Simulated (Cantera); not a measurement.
Input: 1 mol Si, 25 mol HBr, 0.22 mol H₂, equilibrated at 13.3 mbar.

These are equilibrium values from Cantera (NASA tables, ideal gas, pure condensed phases), not measurements of a reactor. Candidate condensed phases: Br₂, Si; 19 gas species. Rates play no part. All values below are at 748 K.

Base state: HBr 0.867, H₂ 0.0917, SiBr₄ 0.0413 (mole fractions); condensed: gas only.

What changes in the equilibrium state with this change: HBr from 25 to 1 mol?


```tsv
species	before	after
H₂	0.0917	0.736
SiBr₄	0.0413	0.250
SiHBr₃	1.04e-6	0.00837
HBr	0.867	0.00522
SiH₂Br₂	<1e-9	0.000130
SiBr₂	<1e-9	1.66e-5
SiBr₃	1.24e-8	3.55e-5
Si(s), mol	0	0.749
```
The tables' values for SiBr₃ are old estimates; treat these amounts as uncertain.
